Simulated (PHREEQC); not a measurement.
Consider water at 95 °C with 0.0012 mol/kgw KH2PO4, 0.1 mol/kgw Na2SO4 and 0.001 mol/kgw NaCl. Closed to the air; pH follows from the charge balance.

Model: ion-association model, phreeqc.dat, run in PHREEQC.

Each row changes one thing in this solution. No solid was allowed to form.

```tsv
case	pH	ionic strength (mol/kgw)	Na+ (mol/kgw)	SO4-2 (mol/kgw)	NaSO4- (mol/kgw)	H2PO4- (mol/kgw)	SI of Halite (NaCl)	SI of Sylvite (KCl)
as made	5.36	0.258	0.179	0.0776	0.0221	0.00113	-5.70	-7.58
temperature from 95 to 90 °C	5.34	0.258	0.179	0.0777	0.0220	0.00113	-5.69	-7.56
NaCl from 0.001 to 0.005 mol/kgw	5.36	0.261	0.183	0.0773	0.0223	0.00113	-4.99	-6.88
0.0013 mol/kgw TMAH added	8.22	0.260	0.179	0.0777	0.0220	2.47e-5	-5.70	-7.58
NaCl from 0.001 to 0.0001 mol/kgw	5.36	0.257	0.178	0.0776	0.0220	0.00113	-6.70	-8.58
diluted 2-fold with water	5.48	0.135	0.0925	0.0419	0.00796	0.000561	-6.23	-8.09
temperature from 95 to 45 °C	5.18	0.261	0.180	0.0792	0.0206	0.00116	-5.63	-7.32
NaCl from 0.001 to 0.0005 mol/kgw	5.36	0.257	0.178	0.0776	0.0220	0.00113	-6.00	-7.88
```

Complexes and solids missing from the database can't appear. (CH3)4N+ isn't in the database: it is added as a free cation with an ion size of 4 Å. Away from 25 °C the constants follow the database's enthalpies or fits; those with neither stay at their 25 °C values.
